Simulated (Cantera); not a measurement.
**Reactions in the system H-Hg-O**

Standard-state values (1 bar) from the NASA 1993 polynomials, evaluated with Cantera. Values are per mole of reaction as written; species without (g) are pure solids or liquids, kept so even where they would boil at 1 bar.

Hg + OH(g) = H(g) + HgO

```csv
T (K),ΔH° (kJ),ΔS° (J/K),ΔG° (kJ),log10 K
398,88.8,-72.0,117.5,-15.42
448,89.5,-70.5,121.1,-14.11
498,90.2,-68.9,124.5,-13.06
548,91.0,-67.4,127.9,-12.20
598,91.9,-65.8,131.3,-11.47
648,92.9,-64.3,134.5,-10.84
698,93.8,-62.9,137.7,-10.31
748,94.8,-61.5,140.8,-9.83
```
